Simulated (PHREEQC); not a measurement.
Part of a PHREEQC output (Pitzer model, pitzer.dat) (species under 1e-09 mol/kgw left out):

```
Initial solution 1.

-----------------------------Solution composition------------------------------

	Elements           Molality       Moles

	C(4)              2.200e-02   2.200e-02
	Na                1.862e+00   1.862e+00
	S(6)              9.200e-01   9.200e-01

----------------------------Description of solution----------------------------

                                       pH  =   7.637      Charge balance
                                       pe  =   4.000
    Specific Conductance (µS/cm,  25°C)  = 77701
                        Density (g/cm³)  =   1.10476
                               Volume (L)  =   1.02514
                        Activity of water  =   0.968
                 Ionic strength (mol/kgw)  =   2.782e+00
                       Mass of water (kg)  =   1.000e+00
                 Total alkalinity (eq/kg)  =   2.200e-02
                       Total CO2 (mol/kg)  =   2.200e-02
                       Temperature (°C)  =  25.00
                  Electrical balance (eq)  =  -2.947e-10
 Percent error, 100*(Cat-|An|)/(Cat+|An|)  =  -0.00
                               Iterations  =  13
                         Gamma iterations  =   4
                      Osmotic coefficient  =   0.64766
                         Density of water  =   0.99704
                                  Total H  = 1.110339e+02
                                  Total O  = 5.925194e+01

----------------------------Distribution of species----------------------------

                                                    MacInnes  MacInnes
                                MacInnes       Log       Log       Log    mole V
   Species          Molality    Activity  Molality  Activity     Gamma  cm³/mol

   OH-             7.905e-07   4.248e-07    -6.102    -6.372    -0.270      0.47
   H+              5.450e-08   2.306e-08    -7.264    -7.637    -0.374      0.00
   H2O             5.551e+01   9.678e-01     1.744    -0.014     0.000     18.07
C(4)          2.200e-02
   HCO3-           2.144e-02   8.158e-03    -1.669    -2.088    -0.420     30.89
   CO2             2.779e-04   4.267e-04    -3.556    -3.370     0.186     34.43
   CO3-2           2.773e-04   1.620e-05    -3.557    -4.791    -1.234      3.99
Na            1.862e+00
   Na+             1.862e+00   8.543e-01     0.270    -0.068    -0.338      0.41
S(6)          9.200e-01
   SO4-2           9.200e-01   3.899e-02    -0.036    -1.409    -1.373     22.53
   HSO4-           1.697e-07   8.566e-08    -6.770    -7.067    -0.297     41.58

------------------------------Saturation indices-------------------------------

  Phase               SI** log IAP   log K(298 K,   1 atm)

  Burkeite         -7.25     -8.02   -0.77  Na6CO3(SO4)2
  CO2(g)           -1.90     -3.37   -1.47  CO2
  H2O(g)           -1.52     -0.01    1.50  H2O
  Mirabilite       -0.45     -1.69   -1.24  Na2SO4:10H2O
  Nahcolite        -1.75    -12.50  -10.74  NaHCO3
  Natron           -4.24     -5.07   -0.82  Na2CO3:10H2O
  Thenardite       -1.25     -1.55   -0.30  Na2SO4
  Trona            -6.07    -17.45  -11.38  Na3H(CO3)2:2H2O

**For a gas, SI = log10(fugacity). Fugacity = pressure * phi / 1 atm.
  For ideal gases, phi = 1.
```

Question: What share of the C does its main species hold, and what mean charge does dissolved C carry?

Answer: HCO3- holds 97 % of the C; over all its species the charge per C is -1.00.

Precipitation was switched off in this run. In brines, pH and single-ion activities rest on the MacInnes convention. Rows of some solids may be left out of the saturation table. The pe isn't typed and stays at its default of 4, so the indices of metals, sulfur and redox gases mean little.
